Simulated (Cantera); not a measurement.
Titanium nitride, carbide and oxide coatings: Ti(NMe₂)₄ + H₂O

Charge: 1 mol Ti(NMe₂)₄, 3.2 mol H₂O, equilibrated at 1.20 mbar.

These are equilibrium values from Cantera (NASA tables, ideal gas, pure condensed phases), not measurements of a reactor. Candidate condensed phases: C, C₆H₆, C₇H₈, C₈H₁₈, H₂O, Ti, TiC, TiN, TiO, TiO₂, Ti₂O₃, Ti₃O₅, Ti₄O₇; 139 gas species. The feed counts by its element totals alone. Mutual solubility and eutectic melting of coexisting phases are not modelled. TiN, TiC: taken at fixed stoichiometry. Condensed phases not in the tables: solid solutions among these carbides, nitrides and lower oxides. Rates play no part.

| T (°C) | x H₂ | x CO | x N₂ | x H | n C(graphite) | n TiN(s) | n TiC(s) |
|---|---|---|---|---|---|---|---|
| 900 | 0.764 | 0.161 | 0.0754 | 2.97e-6 | 4.80 | 1.00 | 0 |
| 1000 | 0.747 | 0.157 | 0.0951 | 1.78e-5 | 3.93 | 0.130 | 0.870 |
| 1100 | 0.745 | 0.157 | 0.0980 | 8.30e-5 | 3.80 | 0 | 1.00 |
| 1200 | 0.745 | 0.157 | 0.0979 | 0.000315 | 3.79 | 0 | 1.00 |
| 1300 | 0.744 | 0.157 | 0.0978 | 0.00101 | 3.79 | 0 | 1.00 |
| 1400 | 0.742 | 0.157 | 0.0975 | 0.00283 | 3.78 | 0 | 1.00 |
| 1500 | 0.738 | 0.156 | 0.0969 | 0.00706 | 3.77 | 0 | 1.00 |
| 1600 | 0.730 | 0.156 | 0.0961 | 0.0159 | 3.74 | 0 | 1.000 |
| 1700 | 0.714 | 0.154 | 0.0946 | 0.0329 | 3.71 | 0 | 1.000 |
| 1800 | 0.687 | 0.152 | 0.0923 | 0.0629 | 3.65 | 0 | 1.000 |
x: gas mole fraction; n: condensed amount in mol.

At 900 °C the condensed part is C(graphite) + TiN(s). At 1000 °C the condensed part is C(graphite) + TiC(s) + TiN(s). From 1100 °C to 1800 °C the condensed part is C(graphite) + TiC(s).
